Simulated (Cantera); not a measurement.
Cantera run:

```python
import numpy as np
import cantera as ct

gas_names = [...]  # 123 gases of nasa_gas.yaml made of C, H, O, Si
cond_names = """
    C(gr) C6H6(L) C7H8(L) C8H18(L),n-octa H2O(s) H2O(L) Si(cr) Si(L) SiC(b) SiO2(Lqz) SiO2(hqz) SiO2(L)
""".split()


# ... load() reads the species with a 1 bar reference pressure and builds the phases ...
atoms = {
    'TEOS': {'Si': 1, 'C': 8, 'H': 20, 'O': 4},
    'H2O': {'H': 2, 'O': 1},
}
top_T = {'C(gr)': 4500, 'SiC(b)': 3050}  # K; cautious upper limits of use, not melting points


# ... equilibrate(T, P, feed) seeds the gas with the atoms and calls Mixture.equilibrate('TP', solver="vcs", rtol=1e-11, max_steps=5000) ...
results = []
P = 8  # Pa
for T in [1425, 1475, 1525, 1575, 1625, 1675, 1725, 1775, 1825, 1875, 1925, 1975, 2025, 2075]:
    for m in [0.49, 0.66, 0.88, 1.2, 1.6, 2.1, 2.8, 3.7, 4.9, 6.6, 8.7, 12]:
        feed = {'TEOS': 1, 'H2O': m}  # mol
        mix = equilibrate(T, P, feed)
        results.append((T, P, feed, dict(zip(mix.species_names, mix.species_moles))))

for T, P, feed, n in results:
    print(f"{T:7g} {feed['H2O']:10.4g}  " + (" + ".join(c for c in cond_names if n.get(c, 0) > 1e-12) or "gas only"))
```

It prints:

```
   1425       0.49  C(gr) + SiC(b)
   1425       0.66  C(gr) + SiC(b)
   1425       0.88  C(gr) + SiC(b)
   1425        1.2  C(gr) + SiC(b)
   1425        1.6  C(gr) + SiC(b)
   1425        2.1  C(gr) + SiC(b)
   1425        2.8  C(gr) + SiC(b)
   1425        3.7  SiC(b)
   1425        4.9  SiC(b)
   1425        6.6  SiO2(hqz)
   1425        8.7  SiO2(hqz)
   1425         12  SiO2(hqz)
   1475       0.49  C(gr) + SiC(b)
   1475       0.66  C(gr) + SiC(b)
   1475       0.88  C(gr) + SiC(b)
   1475        1.2  C(gr) + SiC(b)
   1475        1.6  C(gr) + SiC(b)
   1475        2.1  C(gr) + SiC(b)
   1475        2.8  C(gr) + SiC(b)
   1475        3.7  SiC(b)
   1475        4.9  SiC(b)
   1475        6.6  SiO2(hqz)
   1475        8.7  SiO2(hqz)
   1475         12  SiO2(hqz)
   1525       0.49  C(gr) + SiC(b)
   1525       0.66  C(gr) + SiC(b)
   1525       0.88  C(gr) + SiC(b)
   1525        1.2  C(gr) + SiC(b)
   1525        1.6  C(gr) + SiC(b)
   1525        2.1  C(gr) + SiC(b)
   1525        2.8  C(gr) + SiC(b)
   1525        3.7  SiC(b)
   1525        4.9  SiC(b)
   1525        6.6  SiO2(hqz)
   1525        8.7  SiO2(hqz)
   1525         12  SiO2(hqz)
   1575       0.49  C(gr) + SiC(b)
   1575       0.66  C(gr) + SiC(b)
   1575       0.88  C(gr) + SiC(b)
   1575        1.2  C(gr) + SiC(b)
   1575        1.6  C(gr) + SiC(b)
   1575        2.1  C(gr) + SiC(b)
   1575        2.8  C(gr) + SiC(b)
   1575        3.7  SiC(b)
   1575        4.9  SiC(b)
   1575        6.6  SiO2(hqz)
   1575        8.7  SiO2(hqz)
   1575         12  SiO2(hqz)
   1625       0.49  C(gr) + SiC(b)
   1625       0.66  C(gr) + SiC(b)
   1625       0.88  C(gr) + SiC(b)
   1625        1.2  C(gr) + SiC(b)
   1625        1.6  C(gr) + SiC(b)
   1625        2.1  C(gr) + SiC(b)
   1625        2.8  C(gr) + SiC(b)
   1625        3.7  SiC(b)
   1625        4.9  SiC(b)
   1625        6.6  SiO2(hqz)
   1625        8.7  SiO2(hqz)
   1625         12  SiO2(hqz)
   1675       0.49  C(gr) + SiC(b)
   1675       0.66  C(gr) + SiC(b)
   1675       0.88  C(gr) + SiC(b)
   1675        1.2  C(gr) + SiC(b)
   1675        1.6  C(gr) + SiC(b)
   1675        2.1  C(gr) + SiC(b)
   1675        2.8  C(gr) + SiC(b)
   1675        3.7  SiC(b)
   1675        4.9  SiC(b)
   1675        6.6  SiO2(hqz)
   1675        8.7  SiO2(hqz)
   1675         12  SiO2(hqz)
   1725       0.49  C(gr) + SiC(b)
   1725       0.66  C(gr) + SiC(b)
   1725       0.88  C(gr) + SiC(b)
   1725        1.2  C(gr) + SiC(b)
   1725        1.6  C(gr) + SiC(b)
   1725        2.1  C(gr) + SiC(b)
   1725        2.8  C(gr) + SiC(b)
   1725        3.7  SiC(b)
   1725        4.9  SiC(b)
   1725        6.6  gas only
   1725        8.7  SiO2(L)
   1725         12  SiO2(L)
   1775       0.49  C(gr) + SiC(b)
   1775       0.66  C(gr) + SiC(b)
   1775       0.88  C(gr) + SiC(b)
   1775        1.2  C(gr) + SiC(b)
   1775        1.6  C(gr) + SiC(b)
   1775        2.1  C(gr) + SiC(b)
   1775        2.8  C(gr) + SiC(b)
   1775        3.7  SiC(b)
   1775        4.9  SiC(b)
   1775        6.6  gas only
   1775        8.7  gas only
   1775         12  gas only
   1825       0.49  C(gr) + SiC(b)
   1825       0.66  C(gr) + SiC(b)
   1825       0.88  C(gr) + SiC(b)
   1825        1.2  C(gr) + SiC(b)
   1825        1.6  C(gr) + SiC(b)
   1825        2.1  C(gr) + SiC(b)
   1825        2.8  C(gr) + SiC(b)
   1825        3.7  SiC(b)
   1825        4.9  gas only
   1825        6.6  gas only
   1825        8.7  gas only
   1825         12  gas only
   1875       0.49  C(gr) + SiC(b)
   1875       0.66  C(gr) + SiC(b)
   1875       0.88  C(gr) + SiC(b)
   1875        1.2  C(gr) + SiC(b)
   1875        1.6  C(gr) + SiC(b)
   1875        2.1  C(gr) + SiC(b)
   1875        2.8  C(gr) + SiC(b)
   1875        3.7  SiC(b)
   1875        4.9  gas only
   1875        6.6  gas only
   1875        8.7  gas only
   1875         12  gas only
   1925       0.49  C(gr) + SiC(b)
   1925       0.66  C(gr) + SiC(b)
   1925       0.88  C(gr) + SiC(b)
   1925        1.2  C(gr) + SiC(b)
   1925        1.6  C(gr) + SiC(b)
   1925        2.1  C(gr) + SiC(b)
   1925        2.8  C(gr) + SiC(b)
   1925        3.7  SiC(b)
   1925        4.9  gas only
   1925        6.6  gas only
   1925        8.7  gas only
   1925         12  gas only
   1975       0.49  C(gr) + SiC(b)
   1975       0.66  C(gr) + SiC(b)
   1975       0.88  C(gr) + SiC(b)
   1975        1.2  C(gr) + SiC(b)
   1975        1.6  C(gr) + SiC(b)
   1975        2.1  C(gr) + SiC(b)
   1975        2.8  C(gr) + SiC(b)
   1975        3.7  SiC(b)
   1975        4.9  gas only
   1975        6.6  gas only
   1975        8.7  gas only
   1975         12  gas only
   2025       0.49  C(gr) + SiC(b)
   2025       0.66  C(gr) + SiC(b)
   2025       0.88  C(gr) + SiC(b)
   2025        1.2  C(gr) + SiC(b)
   2025        1.6  C(gr)
   2025        2.1  C(gr)
   2025        2.8  C(gr)
   2025        3.7  C(gr)
   2025        4.9  gas only
   2025        6.6  gas only
   2025        8.7  gas only
   2025         12  gas only
   2075       0.49  C(gr)
   2075       0.66  C(gr)
   2075       0.88  C(gr)
   2075        1.2  C(gr)
   2075        1.6  C(gr)
   2075        2.1  C(gr)
   2075        2.8  C(gr)
   2075        3.7  C(gr)
   2075        4.9  gas only
   2075        6.6  gas only
   2075        8.7  gas only
   2075         12  gas only
```

These are equilibrium values from Cantera (NASA tables, ideal gas, pure condensed phases), not measurements of a reactor. The feed counts by its element totals alone. The tables hold silica as quartz up to 1696 K and as liquid above; real silica turns to tridymite and cristobalite and melts near 1996 K.
